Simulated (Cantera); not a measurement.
Cantera with NASA thermochemical tables; ideal gases at 1 bar, condensed phases pure. Values are per mole of reaction as written; species without (g) are pure solids or liquids, kept so even where they would boil at 1 bar. ZrN: taken at fixed stoichiometry.

### Question
Between 1125 and 1575 K, where is each reaction favourable under standard conditions?
- NH3(g) + 3 N2O(g) + 7 Zr ⇌ 7 ZrN + 3 OH(g)

### Answer
- NH3(g) + 3 N2O(g) + 7 Zr ⇌ 7 ZrN + 3 OH(g): ΔG° is -2330 kJ at 1125 K and -2212 kJ at 1575 K; it stays negative (K > 1). ΔH° is -2615 kJ and ΔS° -255 J/K at 1575 K.
